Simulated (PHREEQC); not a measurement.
0.24 g of hydrous ferric oxide (600 m²/g; 0.2 weak and 0.005 strong sites per Fe, Dzombak-Morel constants, diffuse double layer) in 1 kg of water with 0.3 mol/kgw of an inert sodium salt and 0.93 mmol/kgw CdCl2, at 25 °C; the pH is set by adding NaOH or the inert anion's acid. O2 is buffered at 0.21 atm. The system is closed to CO2. No solid was allowed to form.

The series has 13 steps of pH, from 4 to 12.

Computed with PHREEQC (ion-association model, wateq4f.dat).

Question: At which pH does the surface charge pass through zero?

Answer: Near pH 11.6.

Along this series the solution becomes supersaturated in solids that the run did not let form, among them Cd(OH)2.
